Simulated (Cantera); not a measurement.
What does this Cantera script print?

```python
import numpy as np
import cantera as ct

gas = ct.Solution("gri30.yaml")
gas.TPX = 425, 101325, {'C2H4': 1, 'O2': 3.49, 'N2': 13.1}
inlet = ct.Reservoir(gas, clone=True)
gas.equilibrate("HP")  # start burning
reactor = ct.IdealGasConstPressureReactor(gas, energy="on", clone=False)
exhaust = ct.Reservoir(gas, clone=True)
tau = [0.11, 0.053, 0.026, 0.013, 0.0062, 0.0031, 0.0015, 0.00074, 0.00036, 0.00018, 8.7e-05, 4.3e-05, 2.1e-05][0]
for a, b in ((inlet, reactor), (reactor, exhaust)):
    ct.MassFlowController(a, b, mdot=lambda t: reactor.mass / tau)
net = ct.ReactorNet([reactor])
show = ['C2H4', 'O2', 'H2O2', 'N2O', 'CO2', 'CH2CO']

rows = []
print(f"{'tau/s':>10s}{'T/K':>9s}" + "".join(f"{s:>11s}" for s in show))
for tau in [0.11, 0.053, 0.026, 0.013, 0.0062, 0.0031, 0.0015, 0.00074, 0.00036, 0.00018, 8.7e-05, 4.3e-05, 2.1e-05]:
    net.initial_time = 0.0
    net.advance(30 * tau)
    before = gas.X
    net.advance(40 * tau)
    drift = np.max(np.abs(gas.X - before) / (gas.X + 1e-9))
    rows.append([gas.T, *gas[show].X, drift])
    print(f"{tau:10.3e}{gas.T:9.1f}" + "".join(f"{x:11.3e}" for x in gas[show].X))
```

Output:

```
     tau/s      T/K       C2H4         O2       H2O2        N2O        CO2      CH2CO
 1.100e-01   2306.1  8.963e-07  2.947e-02  8.438e-08  3.494e-07  1.042e-01  2.404e-07
 5.300e-02   2298.8  1.736e-06  3.028e-02  8.440e-08  3.478e-07  1.033e-01  4.988e-07
 2.600e-02   2284.0  3.177e-06  3.130e-02  8.493e-08  3.340e-07  1.017e-01  1.014e-06
 1.300e-02   2259.0  5.457e-06  3.263e-02  8.827e-08  3.106e-07  9.922e-02  1.999e-06
 6.200e-03   2218.8  9.333e-06  3.444e-02  9.877e-08  2.792e-07  9.550e-02  4.010e-06
 3.100e-03   2169.8  1.521e-05  3.641e-02  1.178e-07  2.495e-07  9.128e-02  7.388e-06
 1.500e-03   2109.2  2.571e-05  3.867e-02  1.489e-07  2.216e-07  8.648e-02  1.344e-05
 7.400e-04   2044.1  4.425e-05  4.101e-02  1.922e-07  1.990e-07  8.166e-02  2.346e-05
 3.600e-04   1973.8  8.094e-05  4.368e-02  2.532e-07  1.800e-07  7.654e-02  4.132e-05
 1.800e-04   1903.7  1.549e-04  4.693e-02  3.334e-07  1.647e-07  7.080e-02  7.327e-05
 8.700e-05   1824.2  3.441e-04  5.230e-02  4.530e-07  1.485e-07  6.222e-02  1.450e-04
 4.300e-05   1719.2  1.002e-03  6.329e-02  6.647e-07  1.181e-07  4.715e-02  3.519e-04
 2.100e-05    425.0  5.685e-02  1.984e-01 -3.550e-18 -3.750e-22 -2.232e-16 -2.353e-17
```

Cantera simulation using GRI-Mech 3.0 (53 species, 325 reactions); the numbers are that mechanism's predictions, not measurements. GRI-Mech 3.0 was tuned for natural gas; its chemistry of ethylene as a main component is partial and can be far from experiment.
